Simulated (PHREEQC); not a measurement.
Consider water at 25 °C with 0.64 mol/kgw Na2SO4 and 0.0074 mol/kgw Na2B4O7. Closed to the air; pH follows from the charge balance.

Computed with PHREEQC (Pitzer model, pitzer.dat).

Each row changes one thing in this solution. Precipitation was switched off in this run.

```csv
case,pH,ionic strength (mol/kgw),B(OH)4- (mol/kgw),B(OH)3 (mol/kgw),B3O3(OH)4- (mol/kgw),"SI of Boric_acid,s (B(OH)3)",SI of Borax (Na2(B4O5(OH)4):8H2O)
as made,8.90,1.94,0.0145,0.0144,0.000174,-1.89,-2.81
Na2SO4 replaced by NaHCO3 at the same molality,8.01,0.674,0.00279,0.0263,0.000153,-1.60,-3.83
diluted 10-fold with water,9.07,0.194,0.00146,0.00150,1.86e-7,-2.80,-7.76
Na2SO4 left out,9.19,0.0148,0.0146,0.0145,0.000161,-1.81,-5.23
diluted 100-fold with water,9.09,0.0193,0.000134,0.000162,1.84e-10,-3.76,-13.35
Na2SO4 from 0.64 to 0.704 mol/kgw,8.89,2.13,0.0145,0.0144,0.000171,-1.90,-2.79
```

Species that the database lacks are ignored. In brines, pH and single-ion activities rest on the MacInnes convention.
